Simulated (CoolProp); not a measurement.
A single-stage vapour-compression cycle with the fluid: evaporating at 323.15 K (dew point), condensing at 350.15 K (bubble point), superheat 2 K, subcooling 8 K, compressor efficiency 0.9, no pressure losses. The same conditions are run with several fluids, on thermodynamics alone (safety and materials aside).

The numbers come from the reference Helmholtz-energy equation of state of each fluid (cyclopentane: Gedanitz 2015; diethyl ether: Thol 2014; hexamethyldisiloxane (MM): Thol 2016; chloromethane (R40): Thol 2014; R21: Platzer 1990; tetrahydrofuran: Fiedler 2023) in CoolProp. The equations of Platzer and Polt are older, rougher fits.

| fluid | cooling COP | pressure ratio | discharge temperature (K) | refrigerating effect (kJ/kg) | volumetric capacity (kJ/m³) |
|---|---|---|---|---|---|
| cyclopentane | 10.4 | 2.24 | 352.6 | 354 | 987 |
| diethyl ether | 10.2 | 2.18 | 350.2 | 301 | 1500 |
| hexamethyldisiloxane (MM) | 10.1 | 2.76 | 350.1 | 183 | … |
| chloromethane (R40) | 9.76 | 1.84 | … | 310 | 7770 |
| R21 | 10.2 | 2.01 | 362.6 | 195 | 3230 |
| tetrahydrofuran | 10.4 | … | … | 395 | 630 |

Question: Complete the blanks.

Answer: 
- hexamethyldisiloxane (MM), volumetric capacity (kJ/m³): 196
- chloromethane (R40), discharge temperature (K): 371.4
- tetrahydrofuran, pressure ratio: 2.44
- tetrahydrofuran, discharge temperature (K): 357.4

The compression ends wet for: diethyl ether; hexamethyldisiloxane (MM).
